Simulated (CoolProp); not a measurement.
A single-stage vapour-compression cycle with R1123: evaporating at 214.15 K (dew point), condensing at 284.15 K (bubble point), superheat 2 K, subcooling 5 K, compressor efficiency 0.85, no pressure losses. Each further row changes one setting.

Values from CoolProp's reference Helmholtz-energy equation of state, Akasaka 2020.

```json
[
 {"case": "as stated", "cooling COP": "[?]", "pressure ratio": "13.0", "discharge temperature (K)": "325.0", "refrigerating effect (kJ/kg)": "136", "volumetric capacity (kJ/m³)": "732"},
 {"case": "evaporating temperature 219.15 K", "cooling COP": "2.09", "pressure ratio": "10.2", "discharge temperature (K)": "320.5", "refrigerating effect (kJ/kg)": "139", "volumetric capacity (kJ/m³)": "[?]"},
 {"case": "condensing temperature 279.15 K", "cooling COP": "[?]", "pressure ratio": "11.3", "discharge temperature (K)": "[?]", "refrigerating effect (kJ/kg)": "143", "volumetric capacity (kJ/m³)": "772"},
 {"case": "subcooling 10 K", "cooling COP": "[?]", "pressure ratio": "13.0", "discharge temperature (K)": "325.0", "refrigerating effect (kJ/kg)": "143", "volumetric capacity (kJ/m³)": "772"},
 {"case": "superheat 12 K", "cooling COP": "[?]", "pressure ratio": "13.0", "discharge temperature (K)": "335.8", "refrigerating effect (kJ/kg)": "143", "volumetric capacity (kJ/m³)": "732"},
 {"case": "compressor efficiency 0.75", "cooling COP": "1.63", "pressure ratio": "13.0", "discharge temperature (K)": "[?]", "refrigerating effect (kJ/kg)": "136", "volumetric capacity (kJ/m³)": "732"}
]
```

### Question
What belongs in the gaps?

### Answer

- as stated, cooling COP: 1.84
- evaporating temperature 219.15 K, volumetric capacity (kJ/m³): 940
- condensing temperature 279.15 K, cooling COP: 2.07
- condensing temperature 279.15 K, discharge temperature (K): 318.4
- subcooling 10 K, cooling COP: 1.95
- superheat 12 K, cooling COP: 1.85
- compressor efficiency 0.75, discharge temperature (K): 334.6
